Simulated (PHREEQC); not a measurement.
Part of a PHREEQC output (ion-association model, wateq4f.dat) (species under 1e-09 mol/kgw left out):

```
Initial solution 1.

-----------------------------Solution composition------------------------------

	Elements           Molality       Moles

	Br                1.300e-04   1.300e-04
	Cd                6.500e-05   6.500e-05
	F                 4.600e-02   4.600e-02
	K                 1.800e-01   1.800e-01
	Tma               4.600e-02   4.600e-02

----------------------------Description of solution----------------------------

                                       pH  =  11.817      Charge balance
                                       pe  =   4.000
                        Activity of water  =   0.992
                 Ionic strength (mol/kgw)  =   2.260e-01
                       Mass of water (kg)  =   1.000e+00
                 Total alkalinity (eq/kg)  =   1.800e-01
                       Temperature (°C)  =  74.00
                  Electrical balance (eq)  =   2.816e-14
 Percent error, 100*(Cat-|An|)/(Cat+|An|)  =   0.00
                               Iterations  =  10
                                  Total H  = 1.111924e+02
                                  Total O  = 5.568622e+01

----------------------------Distribution of species----------------------------

                                               Log       Log       Log    mole V
   Species          Molality    Activity  Molality  Activity     Gamma  cm³/mol

   OH-             1.799e-01   1.212e-01    -0.745    -0.917    -0.172     (0)
   H2O             5.551e+01   9.923e-01     1.744    -0.003     0.000     18.47
Br            1.300e-04
   Br-             1.300e-04   9.346e-05    -3.886    -4.029    -0.143     (0)
Cd            6.500e-05
   Cd(OH)2         3.153e-05   3.321e-05    -4.501    -4.479     0.023     (0)
   CdOH+           2.997e-05   2.155e-05    -4.523    -4.667    -0.143     (0)
   Cd(OH)3-        3.371e-06   2.424e-06    -5.472    -5.615    -0.143     (0)
   Cd+2            6.577e-08   1.757e-08    -7.182    -7.755    -0.573     (0)
   Cd(OH)4-2       5.259e-08   1.405e-08    -7.279    -7.852    -0.573     (0)
   CdF+            9.536e-09   6.856e-09    -8.021    -8.164    -0.143     (0)
F             4.600e-02
   F-              4.600e-02   3.099e-02    -1.337    -1.509    -0.172     (0)
   CdF+            9.536e-09   6.856e-09    -8.021    -8.164    -0.143     (0)
K             1.800e-01
   K+              1.800e-01   1.222e-01    -0.745    -0.913    -0.168     (0)
O(0)          2.532e-09
   O2              1.266e-09   1.334e-09    -8.898    -8.875     0.023     (0)
Tma           4.600e-02
   Tma+            4.600e-02   3.159e-02    -1.337    -1.500    -0.163     (0)

------------------------------Saturation indices-------------------------------

  Phase               SI** log IAP   log K(347 K,   1 atm)

  Cd(gamma)       -27.47    -15.76   11.71  Cd
  Cd(OH)2           2.22     15.87   13.65  Cd(OH)2
  Cd(OH)2(a)        4.29     15.87   11.58  Cd(OH)2
  CdBr2:4H2O      -14.16    -15.83   -1.67  CdBr2:4H2O
  CdF2             -6.79    -10.77   -3.99  CdF2
  CdMetal         -27.38    -15.76   11.63  Cd
  H2(g)           -31.63    -34.97   -3.33  H2
  H2O(g)           -0.42     -0.00    0.42  H2O
  Monteponite       4.67     15.87   11.21  CdO
  O2(g)            -5.78     -8.88   -3.10  O2

**For a gas, SI = log10(fugacity). Fugacity = pressure * phi / 1 atm.
  For ideal gases, phi = 1.
```

Question: What share of the Cd does its main species hold, and what mean charge does dissolved Cd carry?

Answer: Cd(OH)2 holds 49 % of the Cd; over all its species the charge per Cd is 0.41.

No solid was allowed to form. Species that the database lacks are ignored. (CH3)4N+ isn't in the database: it is added as a free cation with an ion size of 4 Å. At this temperature some constants are extrapolated from 25 °C, and those without enthalpy data are left unchanged. Rows of some solids may be left out of the saturation table. The pe isn't typed and stays at its default of 4, so the indices of metals, sulfur and redox gases mean little. Solids whose constants lack an enthalpy keep their 25 °C log K in the table.
